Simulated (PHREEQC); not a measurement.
PHREEQC input (ion-association model, phreeqc.dat):

```
SOLUTION 1
  temp 28
  units mmol/kgw
  pH 7 charge
  P 19
  B 0.64
  Na 0.32
  Cl 0.21
  K 0.21
  C(4) 1 CO2(g) -2
END
```

Output (species under 1e-12 mol/kgw left out):

```
Initial solution 1.

-----------------------------Solution composition------------------------------

	Elements           Molality       Moles

	B                 6.400e-04   6.400e-04
	C(4)              3.137e-04   3.137e-04  Equilibrium with CO2(g)
	Cl                2.100e-04   2.100e-04
	K                 2.100e-04   2.100e-04
	Na                3.200e-04   3.200e-04
	P                 1.900e-02   1.900e-02

----------------------------Description of solution----------------------------

                                       pH  =   2.098      Charge balance
                                       pe  =   4.000
    Specific Conductance (µS/cm,  28°C)  = 3376
                        Density (g/cm³)  =   0.99735
                               Volume (L)  =   1.00460
                        Activity of water  =   1.000
                 Ionic strength (mol/kgw)  =   9.247e-03
                       Mass of water (kg)  =   1.000e+00
                 Total alkalinity (eq/kg)  =  -1.868e-02
                       Total CO2 (mol/kg)  =   3.137e-04
                       Temperature (°C)  =  28.00
                  Electrical balance (eq)  =  -2.278e-14
 Percent error, 100*(Cat-|An|)/(Cat+|An|)  =  -0.00
                               Iterations  =  11
                                  Total H  = 1.110710e+02
                                  Total O  = 5.558476e+01

----------------------------Distribution of species----------------------------

                                               Log       Log       Log    mole V
   Species          Molality    Activity  Molality  Activity     Gamma  cm³/mol

   H+              8.717e-03   7.980e-03    -2.060    -2.098    -0.038      0.00
   OH-             1.759e-12   1.588e-12   -11.755   -11.799    -0.044     -3.93
   H2O             5.551e+01   9.995e-01     1.744    -0.000     0.000     18.08
B             6.400e-04
   H3BO3           6.400e-04   6.414e-04    -3.194    -3.193     0.001     39.45
   H2BO3-          5.398e-11   4.882e-11   -10.268   -10.311    -0.044     (0)
C(4)          3.137e-04
   CO2             3.137e-04   3.143e-04    -3.504    -3.503     0.001     34.58
   HCO3-           1.997e-08   1.812e-08    -7.700    -7.742    -0.042     24.97
   (CO2)2          1.995e-09   1.999e-09    -8.700    -8.699     0.001     69.16
   NaHCO3          2.899e-12   2.905e-12   -11.538   -11.537     0.001      1.80
Cl            2.100e-04
   Cl-             2.100e-04   1.897e-04    -3.678    -3.722    -0.044     18.21
K             2.100e-04
   K+              2.100e-04   1.897e-04    -3.678    -3.722    -0.044      9.16
   KHPO4-          2.644e-11   2.399e-11   -10.578   -10.620    -0.042     37.98
Na            3.200e-04
   Na+             3.200e-04   2.899e-04    -3.495    -3.538    -0.043     -1.23
   NaHPO4-         4.041e-11   3.668e-11   -10.394   -10.436    -0.042     34.08
   NaHCO3          2.899e-12   2.905e-12   -11.538   -11.537     0.001      1.80
P             1.900e-02
   H3PO4           9.963e-03   9.984e-03    -2.002    -2.001     0.001     47.56
   H2PO4-          9.037e-03   8.202e-03    -2.044    -2.086    -0.042     33.21
   HPO4-2          9.603e-08   6.488e-08    -7.018    -7.188    -0.170      6.86
   NaHPO4-         4.041e-11   3.668e-11   -10.394   -10.436    -0.042     34.08
   KHPO4-          2.644e-11   2.399e-11   -10.578   -10.620    -0.042     37.98

------------------------------Saturation indices-------------------------------

  Phase               SI** log IAP   log K(301 K,   1 atm)

  CO2(g)           -2.00     -3.50   -1.50  CO2	 Pressure   0.0 atm, phi 1.000
  H2(g)           -12.25    -15.36   -3.11  H2
  H2O(g)           -1.43     -0.00    1.43  H2O
  Halite           -8.83     -7.26    1.57  NaCl
  O2(g)           -57.79    -60.70   -2.91  O2
  Sylvite          -8.36     -7.44    0.91  KCl

**For a gas, SI = log10(fugacity). Fugacity = pressure * phi / 1 atm.
  For ideal gases, phi = 1.
```

This is a speciation only: nothing precipitates in the calculation. Rows of some solids may be left out of the saturation table. The pe isn't typed and stays at its default of 4, so the indices of metals, sulfur and redox gases mean little.
